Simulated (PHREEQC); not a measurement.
PHREEQC input (ion-association model, wateq4f.dat):

```
SOLUTION 1
  temp 90
  units mol/kgw
  pH 7 charge
  As(5) 0.00051
  Na 0.13
  S(6) 0.00027
  Cu(2) 0.00027
END
```

Output (species under 1e-12 mol/kgw left out):

```
Initial solution 1.

-----------------------------Solution composition------------------------------

	Elements           Molality       Moles

	As(5)             5.100e-04   5.100e-04
	Cu(2)             2.700e-04   2.700e-04
	Na                1.300e-01   1.300e-01
	S(6)              2.700e-04   2.700e-04

----------------------------Description of solution----------------------------

                                       pH  =  11.391      Charge balance
                                       pe  =   4.000
                        Activity of water  =   0.996
                 Ionic strength (mol/kgw)  =   1.316e-01
                       Mass of water (kg)  =   1.000e+00
                 Total alkalinity (eq/kg)  =   1.295e-01
                       Temperature (°C)  =  90.00
                  Electrical balance (eq)  =  -2.250e-12
 Percent error, 100*(Cat-|An|)/(Cat+|An|)  =  -0.00
                               Iterations  =   9
                                  Total H  = 1.111410e+02
                                  Total O  = 5.563786e+01

----------------------------Distribution of species----------------------------

                                               Log       Log       Log    mole V
   Species          Molality    Activity  Molality  Activity     Gamma  cm³/mol

   OH-             1.280e-01   9.097e-02    -0.893    -1.041    -0.148     (0)
   H+              5.122e-12   4.063e-12   -11.291   -11.391    -0.101      0.00
   H2O             5.551e+01   9.956e-01     1.744    -0.002     0.000     18.66
As(5)         5.100e-04
   AsO4-3          4.612e-04   2.950e-05    -3.336    -4.530    -1.194     (0)
   HAsO4-2         4.883e-05   1.439e-05    -4.311    -4.842    -0.531     (0)
   H2AsO4-         9.090e-10   6.698e-10    -9.041    -9.174    -0.133     (0)
Cu(2)         2.700e-04
   Cu(OH)2         2.639e-04   2.720e-04    -3.579    -3.565     0.013     (0)
   Cu(OH)3-        5.451e-06   4.016e-06    -5.264    -5.396    -0.133     (0)
   Cu(OH)4-2       6.663e-07   1.964e-07    -6.176    -6.707    -0.531     (0)
   CuOH+           7.370e-10   5.313e-10    -9.133    -9.275    -0.142     (0)
   Cu2(OH)2+2      8.384e-11   2.471e-11   -10.077   -10.607    -0.531     (0)
Na            1.300e-01
   Na+             1.299e-01   9.583e-02    -0.886    -1.018    -0.132     (0)
   NaSO4-          5.679e-05   4.236e-05    -4.246    -4.373    -0.127     (0)
O(0)          2.835e-07
   O2              1.418e-07   1.461e-07    -6.848    -6.835     0.013     (0)
S(6)          2.700e-04
   SO4-2           2.132e-04   6.287e-05    -3.671    -4.202    -0.530     (0)
   NaSO4-          5.679e-05   4.236e-05    -4.246    -4.373    -0.127     (0)

------------------------------Saturation indices-------------------------------

  Phase               SI** log IAP   log K(363 K,   1 atm)

  Antlerite        -4.93      3.36    8.29  Cu3(OH)4SO4
  As2O5(cr)       -43.32    -36.08    7.24  As2O5
  Brochantite      -1.86     13.48   15.34  Cu4(OH)6SO4
  Chalcanthite    -14.42    -16.88   -2.45  CuSO4:5H2O
  Cu(OH)2           3.48     10.11    6.64  Cu(OH)2
  Cu3(AsO4)2:6w   -11.94    -47.06  -35.12  Cu3(AsO4)2:6H2O
  CuOCuSO4        -13.61     -6.75    6.86  CuO:CuSO4
  CuSO4           -17.50    -16.87    0.63  CuSO4
  H2(g)           -30.78    -34.16   -3.38  H2
  H2O(g)           -0.13     -0.00    0.13  H2O
  Langite           1.88     13.48   11.59  Cu4(OH)6SO4:H2O
  Mirabilite       -7.63     -6.26    1.38  Na2SO4:10H2O
  O2(g)            -3.72     -6.84   -3.11  O2
  Tenorite          4.50     10.12    5.62  CuO
  Thenardite       -5.98     -6.24   -0.25  Na2SO4

**For a gas, SI = log10(fugacity). Fugacity = pressure * phi / 1 atm.
  For ideal gases, phi = 1.
```

No solid was allowed to form. Saturation is exceeded, for instance for Cu(OH)2, Tenorite (slow to form); the values hold only as long as no solid forms. At this temperature some constants are extrapolated from 25 °C, and those without enthalpy data are left unchanged. The database has no arsenate complexes of Cu. The database's constant for dissolved Cu(OH)2 is higher than later reviews accept. Rows of some solids may be left out of the saturation table. The pe isn't typed and stays at its default of 4, so the indices of metals, sulfur and redox gases mean little. Solids whose constants lack an enthalpy keep their 25 °C log K in the table.
